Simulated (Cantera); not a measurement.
Standard-state values (1 bar) from the NASA 1993 polynomials, evaluated with Cantera. Values are per mole of reaction as written; species without (g) are pure solids or liquids, kept so even where they would boil at 1 bar. VO: taken at fixed stoichiometry.

2 VO + 2 OH(g) → H2(g) + V2O4, with ΔH° = -642.3 kJ and ΔS° = -211.4 J/K at 300 K.

### Question
How far is the shortcut ΔG° ≈ ΔH°(300 K) − T·ΔS°(300 K) from the full temperature-dependent value at 625, 675, 725, 775, 825, 875, 925, 975, 1025 K?

### Answer
| T (K) | shortcut (kJ) | full (kJ) | difference (kJ) | difference in log10 K |
|---|---|---|---|---|
| 625 | -510.2 | -518.2 | 8.0 | -0.67 |
| 675 | -499.6 | -509.2 | 9.6 | -0.74 |
| 725 | -489.0 | -500.3 | 11.2 | -0.81 |
| 775 | -478.5 | -491.3 | 12.9 | -0.87 |
| 825 | -467.9 | -482.5 | 14.6 | -0.92 |
| 875 | -457.3 | -473.6 | 16.3 | -0.97 |
| 925 | -446.7 | -464.8 | 18.0 | -1.02 |
| 975 | -436.2 | -456.0 | 19.8 | -1.06 |
| 1025 | -425.6 | -447.2 | 21.6 | -1.10 |
The shortcut ignores the heat-capacity change of the reaction.
